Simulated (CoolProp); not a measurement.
A single-stage vapour-compression cycle with the fluid: evaporating at 266.15 K (dew point), condensing at 309.15 K (bubble point), superheat 0 K, subcooling 8 K, compressor efficiency 0.65, no pressure losses. The same conditions are run with several fluids, on thermodynamics alone (safety and materials aside).

Computed with CoolProp (reference Helmholtz-energy equation of state of each fluid (R125: Lemmon 2005; R227EA: Lemmon 2016; hydrogen sulfide: Lemmon 2006; R245ca: Zhou 2016; R1234ze(E): Thol 2016; R404A: Lemmon 2003)). Blends and air are pseudo-pure fits.

| fluid | cooling COP | pressure ratio | discharge temperature (K) | refrigerating effect (kJ/kg) | volumetric capacity (kJ/m³) |
|---|---|---|---|---|---|
| R125 | 3.14 | 3.41 | 320.4 | 92.9 | 3110 |
| R227EA | 3.30 | 4.21 | 309.1 | 87.7 | 1070 |
| hydrogen sulfide | 3.40 | 3.13 | 389.2 | 399 | 5700 |
| R245ca | 3.60 | 6.25 | 323.7 | 175 | 258 |
| R1234ze(E) | 3.47 | 4.13 | 321.5 | 141 | 1290 |
| R404A | 3.21 | 3.48 | 325.3 | 121 | 2940 |

The compression ends wet for: R227EA.
